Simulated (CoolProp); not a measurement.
A single-stage vapour-compression cycle with R1234yf: evaporating at 218.15 K (dew point), condensing at 243.15 K (bubble point), superheat 2 K, subcooling 8 K, compressor efficiency 0.65, no pressure losses. Each further row changes one setting.

Values from CoolProp's reference Helmholtz-energy equation of state, Lemmon 2022.

```
case                              cooling COP  pressure ratio  discharge temperature (K)  refrigerating effect (kJ/kg)  volumetric capacity (kJ/m³)
--------------------------------  -----------  --------------  -------------------------  ----------------------------  ---------------------------
as stated                                5.46            3.51                      263.1                           175                          314
evaporating temperature 223.15 K         7.11            2.66                      258.9                           179                          414
condensing temperature 238.15 K          6.95            2.80                      255.3                           181                          324
subcooling 13 K                          5.64            3.51                      263.1                           181                          324
superheat 12 K                           5.43            3.51                      273.7                           183                          312
compressor efficiency 0.55               4.62            3.51                      270.0                           175                          314
```
